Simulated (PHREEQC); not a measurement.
PHREEQC input (ion-association model, wateq4f.dat):

```
SOLUTION_SPECIES
  PO4-3 + 3H+ = H3PO4  # constants of phreeqc.dat
    -log_k 21.721
    -delta_h -10.1 kJ
SOLUTION 1
  temp 25
  units mol/kgw
  pH 7 charge
  S(6) 0.25
  Ni 0.25
  Cl 0.1807
  Zn 0.00035
  P 0.0031
  Na 0.1831
END
```

Output:

```
Initial solution 1.

-----------------------------Solution composition------------------------------

	Elements           Molality       Moles

	Cl                1.807e-01   1.807e-01
	Na                1.831e-01   1.831e-01
	Ni                2.500e-01   2.500e-01
	P                 3.100e-03   3.100e-03
	S(6)              2.500e-01   2.500e-01
	Zn                3.500e-04   3.500e-04

----------------------------Description of solution----------------------------

                                       pH  =   4.913      Charge balance
                                       pe  =   4.000
                        Activity of water  =   0.988
                 Ionic strength (mol/kgw)  =   6.308e-01
                       Mass of water (kg)  =   1.000e+00
                 Total alkalinity (eq/kg)  =  -3.765e-17
                       Temperature (°C)  =  25.00
                  Electrical balance (eq)  =   7.298e-14
 Percent error, 100*(Cat-|An|)/(Cat+|An|)  =   0.00
                               Iterations  =  11
                                  Total H  = 1.110186e+02
                                  Total O  = 5.651862e+01

----------------------------Distribution of species----------------------------

                                               Log       Log       Log    mole V
   Species          Molality    Activity  Molality  Activity     Gamma  cm³/mol

   H+              1.615e-05   1.222e-05    -4.792    -4.913    -0.121      0.00
   OH-             1.318e-09   8.092e-10    -8.880    -9.092    -0.212     (0)
   H2O             5.551e+01   9.879e-01     1.744    -0.005     0.000     18.07
Cl            1.807e-01
   Cl-             1.630e-01   1.023e-01    -0.788    -0.990    -0.202     (0)
   NiCl+           1.200e-02   8.911e-03    -1.921    -2.050    -0.129     (0)
   NiCl2           2.862e-03   3.309e-03    -2.543    -2.480     0.063     (0)
   ZnCl+           1.312e-05   8.312e-06    -4.882    -5.080    -0.198     (0)
   ZnCl2           7.699e-07   8.903e-07    -6.114    -6.050     0.063     (0)
   ZnCl3-          1.613e-07   1.022e-07    -6.792    -6.991    -0.198     (0)
   ZnCl4-2         2.644e-08   5.238e-09    -7.578    -8.281    -0.703     (0)
   ZnOHCl          7.149e-09   8.267e-09    -8.146    -8.083     0.063     (0)
H(0)          1.829e-21
   H2              9.145e-22   1.057e-21   -21.039   -20.976     0.063     (0)
Na            1.831e-01
   Na+             1.653e-01   1.168e-01    -0.782    -0.933    -0.151     (0)
   NaSO4-          1.778e-02   1.207e-02    -1.750    -1.918    -0.168     (0)
   NaHPO4-         3.517e-06   2.388e-06    -5.454    -5.622    -0.168     (0)
Ni            2.500e-01
   NiSO4           1.206e-01   1.394e-01    -0.919    -0.856     0.063     (0)
   Ni+2            1.141e-01   3.468e-02    -0.943    -1.460    -0.517     (0)
   NiCl+           1.200e-02   8.911e-03    -1.921    -2.050    -0.129     (0)
   NiCl2           2.862e-03   3.309e-03    -2.543    -2.480     0.063     (0)
   Ni(SO4)2-2      5.077e-04   1.544e-04    -3.294    -3.811    -0.517     (0)
   NiOH+           5.211e-07   3.870e-07    -6.283    -6.412    -0.129     (0)
   Ni(OH)2         1.960e-11   2.266e-11   -10.708   -10.645     0.063     (0)
   Ni(OH)3-        2.467e-17   1.832e-17   -16.608   -16.737    -0.129     (0)
O(0)          0.000e+00
   O2              0.000e+00   0.000e+00   -50.502   -50.439     0.063     (0)
P             3.100e-03
   H2PO4-          3.040e-03   2.064e-03    -2.517    -2.685    -0.168     (0)
   HPO4-2          5.294e-05   1.049e-05    -4.276    -4.979    -0.703     (0)
   NaHPO4-         3.517e-06   2.388e-06    -5.454    -5.622    -0.168     (0)
   H3PO4           3.212e-06   3.714e-06    -5.493    -5.430     0.063     (0)
   PO4-3           1.477e-11   3.868e-13   -10.830   -12.413    -1.582     (0)
S(6)          2.500e-01
   NiSO4           1.206e-01   1.394e-01    -0.919    -0.856     0.063     (0)
   SO4-2           1.103e-01   2.062e-02    -0.957    -1.686    -0.728     (0)
   NaSO4-          1.778e-02   1.207e-02    -1.750    -1.918    -0.168     (0)
   Ni(SO4)2-2      5.077e-04   1.544e-04    -3.294    -3.811    -0.517     (0)
   ZnSO4           1.262e-04   1.459e-04    -3.899    -3.836     0.063     (0)
   Zn(SO4)2-2      8.043e-05   2.446e-05    -4.095    -4.612    -0.517     (0)
   HSO4-           3.763e-05   2.450e-05    -4.425    -4.611    -0.186     (0)
Zn            3.500e-04
   Zn+2            1.293e-04   3.019e-05    -3.888    -4.520    -0.632     (0)
   ZnSO4           1.262e-04   1.459e-04    -3.899    -3.836     0.063     (0)
   Zn(SO4)2-2      8.043e-05   2.446e-05    -4.095    -4.612    -0.517     (0)
   ZnCl+           1.312e-05   8.312e-06    -4.882    -5.080    -0.198     (0)
   ZnCl2           7.699e-07   8.903e-07    -6.114    -6.050     0.063     (0)
   ZnCl3-          1.613e-07   1.022e-07    -6.792    -6.991    -0.198     (0)
   ZnCl4-2         2.644e-08   5.238e-09    -7.578    -8.281    -0.703     (0)
   ZnOHCl          7.149e-09   8.267e-09    -8.146    -8.083     0.063     (0)
   ZnOH+           3.604e-09   2.676e-09    -8.443    -8.572    -0.129     (0)
   Zn(OH)2         2.148e-12   2.484e-12   -11.668   -11.605     0.063     (0)
   Zn(OH)3-        8.550e-19   6.349e-19   -18.068   -18.197    -0.129     (0)
   Zn(OH)4-2       2.675e-26   8.134e-27   -25.573   -26.090    -0.517     (0)

------------------------------Saturation indices-------------------------------

  Phase               SI** log IAP   log K(298 K,   1 atm)

  Bianchite        -4.47     -6.24   -1.76  ZnSO4:6H2O
  Bunsenite        -4.09      8.36   12.45  NiO
  Goslarite        -4.28     -6.24   -1.96  ZnSO4:7H2O
  H2(g)           -17.83    -20.98   -3.15  H2
  H2O(g)           -1.52     -0.01    1.51  H2O
  Halite           -3.50     -1.92    1.58  NaCl
  Mirabilite       -2.49     -3.60   -1.11  Na2SO4:10H2O
  Morenosite       -0.82     -3.18   -2.36  NiSO4:7H2O
  Ni(OH)2          -2.44      8.36   10.80  Ni(OH)2
  Ni3(PO4)2         2.10    -29.20  -31.30  Ni3(PO4)2
  Ni4(OH)6SO4     -10.08     21.92   32.00  Ni4(OH)6SO4
  O2(g)           -47.55    -50.44   -2.89  O2
  Retgersite       -1.14     -3.18   -2.04  NiSO4:6H2O
  Thenardite       -3.37     -3.55   -0.18  Na2SO4
  Zincite(c)       -5.84      5.30   11.14  ZnO
  Zincosite        -9.22     -6.21    3.01  ZnSO4
  Zn(OH)2-a        -7.15      5.30   12.45  Zn(OH)2
  Zn(OH)2-b        -6.45      5.30   11.75  Zn(OH)2
  Zn(OH)2-c        -6.90      5.30   12.20  Zn(OH)2
  Zn(OH)2-e        -6.20      5.30   11.50  Zn(OH)2
  Zn(OH)2-g        -6.41      5.30   11.71  Zn(OH)2
  Zn2(OH)2SO4      -8.41     -0.91    7.50  Zn2(OH)2SO4
  Zn2(OH)3Cl      -10.51      4.69   15.20  Zn2(OH)3Cl
  Zn3(PO4)2:4w     -6.37    -38.41  -32.04  Zn3(PO4)2:4H2O
  Zn3O(SO4)2      -26.13     -7.11   19.02  ZnO:2ZnSO4
  Zn4(OH)6SO4     -18.72      9.68   28.40  Zn4(OH)6SO4
  Zn5(OH)8Cl2     -23.82     14.68   38.50  Zn5(OH)8Cl2
  ZnCl2           -13.53     -6.50    7.03  ZnCl2
  ZnMetal         -38.28    -12.52   25.76  Zn
  ZnO(a)           -6.01      5.30   11.31  ZnO
  ZnSO4:H2O        -5.64     -6.21   -0.57  ZnSO4:H2O

**For a gas, SI = log10(fugacity). Fugacity = pressure * phi / 1 atm.
  For ideal gases, phi = 1.
```

No solid was allowed to form. Examples of supersaturated solids here: Ni3(PO4)2. Others may be too. H3PO4, which wateq4f.dat lacks, is added to it with the constant of phreeqc.dat. The database has no phosphate complexes of Zn, Ni. Rows of some solids may be left out of the saturation table. The pe isn't typed and stays at its default of 4, so the indices of metals, sulfur and redox gases mean little.
